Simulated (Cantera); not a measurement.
# Silicon carbide growth: SiHCl₃ + C₂H₄ + H₂ + C₃H₈

Feed: 1 mol SiHCl₃, a varied amount of C₂H₄, 2.2 mol H₂, 0.03 mol C₃H₈, held at 0.133 bar.

These are equilibrium values from Cantera (NASA tables, ideal gas, pure condensed phases), not measurements of a reactor. Candidate condensed phases: C, C₆H₆, C₇H₈, C₈H₁₈, Si, SiC; 109 gas species. The tables' values for SiCl₃ are old estimates. Kinetics and transport are ignored.

Task: Map the stable condensed phases over T = 950, 1100, 1250, 1400, 1550, 1700, 1850, 2000, 2150, 2300 K and n(C₂H₄) in mol = 0.073, 0.17, 0.26, 0.36, 0.45, 0.55, 0.64, 0.74, 0.83, 0.93, 1, 1.1.

Result: 
```
T in K \ n(C₂H₄) in mol
         0.073  0.17  0.26  0.36  0.45  0.55  0.64  0.74  0.83  0.93     1   1.1
   2300      A     A     B     B     B     B     B     B     B     B     B     B
   2150      A     A     B     B     B     B     B     B     B     B     B     B
   2000      A     A     A     B     B     B     B     B     B     B     B     B
   1850      A     A     A     B     B     B     B     B     B     B     B     B
   1700      A     A     A     B     B     B     B     B     B     B     B     B
   1550      A     A     A     A     B     B     B     B     B     B     B     B
   1400      A     A     A     B     B     B     B     B     B     B     B     B
   1250      A     A     A     B     B     B     B     B     B     B     B     B
   1100      A     A     B     B     B     B     B     B     B     B     B     B
    950      A     B     B     B     B     B     B     B     B     B     B     B
```
A: SiC; B: C + SiC.
